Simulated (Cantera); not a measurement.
Cantera with NASA thermochemical tables; ideal gases at 1 bar, condensed phases pure. Values are per mole of reaction as written; species without (g) are pure solids or liquids, kept so even where they would boil at 1 bar.

3 BaO = 3 Ba + O₃(g)

```csv
T (K),ΔH° (kJ),ΔS° (J/K),ΔG° (kJ),log10 K,condensed phases
875,1780.5,197.4,1607.7,-95.97,"BaO(s), Ba(s)"
950,1780.5,197.5,1592.9,-87.58,"BaO(s), Ba(s)"
1025,1804.4,221.4,1577.5,-80.39,"BaO(s), Ba(l)"
1100,[?],[?],[?],[?],"BaO(s), Ba(l)"
1175,1804.7,221.6,1544.3,-68.65,"BaO(s), Ba(l)"
1250,1804.6,221.6,1527.7,-63.84,"BaO(s), Ba(l)"
1325,[?],[?],[?],[?],"BaO(s), Ba(l)"
1400,1804.3,221.3,1494.4,-55.76,"BaO(s), Ba(l)"
1475,1804.0,221.2,1477.8,-52.33,"BaO(s), Ba(l)"
1550,1803.7,221.0,1461.3,-49.24,"BaO(s), Ba(l)"
```

**Question.** Some entries are withheld; supply them.

**Answer.** 
- 1100, ΔH° (kJ): 1804.6
- 1100, ΔS° (J/K): 221.6
- 1100, ΔG° (kJ): 1560.9
- 1100, log10 K: -74.12
- 1325, ΔH° (kJ): 1804.5
- 1325, ΔS° (J/K): 221.5
- 1325, ΔG° (kJ): 1511.0
- 1325, log10 K: -59.57
